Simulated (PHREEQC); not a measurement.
Synthetic water in mg/L, 25 °C, pH 7.27, pe -0.9:

```
constituent           mg/L
------------------  ------
Na                    3.45
K                    0.016
Ca                    19.3
Mg                    7.04
Cl                    17.8
S(6) as SO4           14.9
Alkalinity as HCO3    49.8
N(-3) as NH4         0.571
Ba                    2.75
Br                  0.0144
Fe(2)                0.143
B                   0.0104
Si as SiO2          0.0231
```

Valence states are taken as typed.

All values are PHREEQC results (ion-association model, phreeqc.dat), not measurements.

### Question
The ionic strength comes out as 0.00258 mol/kgw. What activity coefficients do MgHCO3+, Cl-, Na+, Mg+2, CaHCO3+ get?

### Answer
MgHCO3+ 0.95, Cl- 0.95, Na+ 0.95, Mg+2 0.81, CaHCO3+ 0.95.

This is a speciation only: nothing precipitates in the calculation. The solution is supersaturated, for example in Barite, so a real one may precipitate; this is no full list.
